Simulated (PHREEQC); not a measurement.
Dissolve 0.27 mol Na2SO4, 0.27 mol MgSO4 and 4.8 mol LiCl per kg of water at 20 °C. Closed to the air; pH follows from the charge balance.

Equilibrium calculation in PHREEQC: Pitzer model, pitzer.dat.

Task: Give the saturation index SI = log(IAP/K) of Mirabilite (Na2SO4:10H2O), Kieserite (MgSO4:H2O), Halite (NaCl), Thenardite (Na2SO4), Bischofite (MgCl2:6H2O), Hexahydrite (MgSO4:6H2O), before anything precipitates. Which could form?

Result: Mirabilite -2.11; Kieserite -2.09; Halite -0.87; Thenardite -1.90; Bischofite -4.06; Hexahydrite -1.42. All of them are undersaturated.
